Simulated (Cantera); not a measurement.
A freely propagating, adiabatic, planar premixed flame of CH4 : O2 : N2 = 1.3 : 2.63 : 9.89 (molar parts), unburnt at 650 K and 0.296 atm; mixture-averaged transport, grid criteria slope 0.08 and curve 0.16, no radiation.

Cantera simulation using GRI-Mech 3.0 (53 species, 325 reactions); the numbers are that mechanism's predictions, not measurements. Burning velocities carry a grid error of a few per cent, more on coarse grids.

Problem. Predict: laminar burning velocity; thermal thickness; peak x(CH2O); peak x(H2O2).

Solution. laminar burning velocity: 195 cm/s
thermal thickness: 0.904 mm
peak x(CH2O): 0.00116
peak x(H2O2): 4.01e-6
